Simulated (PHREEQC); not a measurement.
# Polishing slurry liquid: speciation

Dissolve 0.0028 mol/kgw KOH, 5.49e-05 mol/kgw Fe(NO3)3 and 2e-05 mol/kgw CO2 at 25 °C. Closed to the air; pH follows from the charge balance.

Equilibrium calculation in PHREEQC: ion-association model, wateq4f.dat.

Q: Give the saturation index SI = log(IAP/K) of Hematite (Fe2O3), Fe(OH)3(a) (Fe(OH)3), Goethite (FeOOH), before anything precipitates. Which could form?

A: Hematite +15.88; Fe(OH)3(a) +1.04; Goethite +6.93. Supersaturated: Hematite, Fe(OH)3(a), Goethite. (pH 11.38.)
